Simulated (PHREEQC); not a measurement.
Part of a PHREEQC output (ion-association model, wateq4f.dat) (species under 1e-09 mol/kgw left out):

```
Initial solution 1.

-----------------------------Solution composition------------------------------

	Elements           Molality       Moles

	Ni                1.300e-01   1.300e-01
	S(6)              1.300e-01   1.300e-01

----------------------------Description of solution----------------------------

                                       pH  =   5.999      Charge balance
                                       pe  =   4.000
                        Activity of water  =   0.997
                 Ionic strength (mol/kgw)  =   2.673e-01
                       Mass of water (kg)  =   1.000e+00
                 Total alkalinity (eq/kg)  =   6.039e-15
                       Temperature (°C)  =  25.00
                  Electrical balance (eq)  =  -1.326e-11
 Percent error, 100*(Cat-|An|)/(Cat+|An|)  =  -0.00
                               Iterations  =   8
                                  Total H  = 1.110124e+02
                                  Total O  = 5.602622e+01

----------------------------Distribution of species----------------------------

                                               Log       Log       Log    mole V
   Species          Molality    Activity  Molality  Activity     Gamma  cm³/mol

   H+              1.275e-06   1.003e-06    -5.895    -5.999    -0.104      0.00
   OH-             1.456e-08   9.950e-09    -7.837    -8.002    -0.165     (0)
   H2O             5.551e+01   9.967e-01     1.744    -0.001     0.000     18.07
Ni            1.300e-01
   Ni+2            6.683e-02   1.965e-02    -1.175    -1.707    -0.532     (0)
   NiSO4           6.295e-02   6.695e-02    -1.201    -1.174     0.027     (0)
   Ni(SO4)2-2      2.138e-04   6.284e-05    -3.670    -4.202    -0.532     (0)
   NiOH+           3.661e-06   2.695e-06    -5.436    -5.569    -0.133     (0)
   Ni(OH)2         1.825e-09   1.941e-09    -8.739    -8.712     0.027     (0)
S(6)          1.300e-01
   SO4-2           6.662e-02   1.748e-02    -1.176    -1.758    -0.581     (0)
   NiSO4           6.295e-02   6.695e-02    -1.201    -1.174     0.027     (0)
   Ni(SO4)2-2      2.138e-04   6.284e-05    -3.670    -4.202    -0.532     (0)
   HSO4-           2.404e-06   1.704e-06    -5.619    -5.769    -0.149     (0)

------------------------------Saturation indices-------------------------------

  Phase               SI** log IAP   log K(298 K,   1 atm)

  Bunsenite        -2.16     10.29   12.45  NiO
  H2(g)           -20.00    -23.15   -3.15  H2
  H2O(g)           -1.51     -0.00    1.51  H2O
  Morenosite       -1.11     -3.47   -2.36  NiSO4:7H2O
  Ni(OH)2          -0.51     10.29   10.80  Ni(OH)2
  Ni4(OH)6SO4      -4.60     27.40   32.00  Ni4(OH)6SO4
  O2(g)           -43.20    -46.09   -2.89  O2
  Retgersite       -1.43     -3.47   -2.04  NiSO4:6H2O

**For a gas, SI = log10(fugacity). Fugacity = pressure * phi / 1 atm.
  For ideal gases, phi = 1.
```

Task: What share of the Ni does its main species hold, and what mean charge does dissolved Ni carry?

Result: Ni+2 holds 51 % of the Ni; over all its species the charge per Ni is 1.02.

This is a speciation only: nothing precipitates in the calculation. Complexes and solids missing from the database can't appear. Rows of some solids may be left out of the saturation table. The pe isn't typed and stays at its default of 4, so the indices of metals, sulfur and redox gases mean little.
